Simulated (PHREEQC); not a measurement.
Part of a PHREEQC output (ion-association model, wateq4f.dat) (species under 1e-09 mol/kgw left out):

```
Initial solution 1.

-----------------------------Solution composition------------------------------

	Elements           Molality       Moles

	F                 5.320e-03   5.320e-03
	N(-3)             1.240e-03   1.240e-03
	Si                3.700e-04   3.700e-04

----------------------------Description of solution----------------------------

                                       pH  =   3.062      Charge balance
                                       pe  =   4.000
                        Activity of water  =   1.000
                 Ionic strength (mol/kgw)  =   2.481e-03
                       Mass of water (kg)  =   1.000e+00
                 Total alkalinity (eq/kg)  =  -4.080e-03
                       Temperature (°C)  =  25.00
                  Electrical balance (eq)  =  -6.871e-13
 Percent error, 100*(Cat-|An|)/(Cat+|An|)  =  -0.00
                               Iterations  =  16
                                  Total H  = 1.110203e+02
                                  Total O  = 5.550638e+01

----------------------------Distribution of species----------------------------

                                               Log       Log       Log    mole V
   Species          Molality    Activity  Molality  Activity     Gamma  cm³/mol

   H+              9.121e-04   8.667e-04    -3.040    -3.062    -0.022      0.00
   H2O             5.551e+01   9.999e-01     1.744    -0.000     0.000     18.07
F             5.320e-03
   HF              1.823e-03   1.824e-03    -2.739    -2.739     0.000     (0)
   F-              1.483e-03   1.403e-03    -2.829    -2.853    -0.024     (0)
   SiF6-2          3.293e-04   2.653e-04    -3.482    -3.576    -0.094     (0)
   HF2-            1.038e-05   9.820e-06    -4.984    -5.008    -0.024     (0)
   H2F2            8.664e-06   8.669e-06    -5.062    -5.062     0.000     (0)
N(-3)         1.240e-03
   NH4+            1.240e-03   1.174e-03    -2.907    -2.930    -0.024     (0)
Si            3.700e-04
   SiF6-2          3.293e-04   2.653e-04    -3.482    -3.576    -0.094     (0)
   H4SiO4          4.066e-05   4.068e-05    -4.391    -4.391     0.000     (0)

------------------------------Saturation indices-------------------------------

  Phase               SI** log IAP   log K(298 K,   1 atm)

  Chalcedony       -0.84     -4.39   -3.55  SiO2
  Cristobalite     -0.80     -4.39   -3.59  SiO2
  H2(g)           -14.12    -17.27   -3.15  H2
  H2O(g)           -1.51     -0.00    1.51  H2O
  NH3(g)          -10.88     -9.11    1.77  NH3
  O2(g)           -54.94    -57.83   -2.89  O2
  Quartz           -0.41     -4.39   -3.98  SiO2
  Silicagel        -1.37     -4.39   -3.02  SiO2
  SiO2(a)          -1.68     -4.39   -2.71  SiO2

**For a gas, SI = log10(fugacity). Fugacity = pressure * phi / 1 atm.
  For ideal gases, phi = 1.
```

Problem. What share of the F does its main species hold, and what mean charge does dissolved F carry?

Solution. SiF6-2 holds 37 % of the F; over all its species the charge per F is -0.40.

Precipitation was switched off in this run. Species that the database lacks are ignored. SiF6-2 is the database's only silicon fluoride. Rows of some solids may be left out of the saturation table. The pe isn't typed and stays at its default of 4, so the indices of metals, sulfur and redox gases mean little.
